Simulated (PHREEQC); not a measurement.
# Metal-bearing waste water (model solution)

Make-up at 25 °C: 96 mmol/kgw FeSO4, 0.34 mmol/kgw H3AsO4, 18 mmol/kgw NaHCO3 and 84 mmol/kgw NaCl. Closed to the air; pH follows from the charge balance.

Equilibrium calculation in PHREEQC: ion-association model, wateq4f.dat.

```json
{
 "pH": "6.92",
 "ionic_strength": "0.316 mol/kgw",
 "activity_of_water": "0.994",
 "total_alkalinity": "17.7 meq/kg"
}
```

```
species  molality  activity   log γ
-------  --------  --------  ------
Na+        0.0952    0.0688  -0.141
Cl-        0.0824    0.0558  -0.169
SO4-2      0.0561    0.0138  -0.609
Fe+2       0.0510    0.0146  -0.544
FeSO4      0.0333    0.0358   0.032
FeHCO3+   0.00943   0.00691  -0.135
NaSO4-    0.00662   0.00476  -0.144
HCO3-     0.00659   0.00473  -0.144
```

No solid was allowed to form. Saturation is exceeded, for instance for Siderite; the values hold only as long as no solid forms.
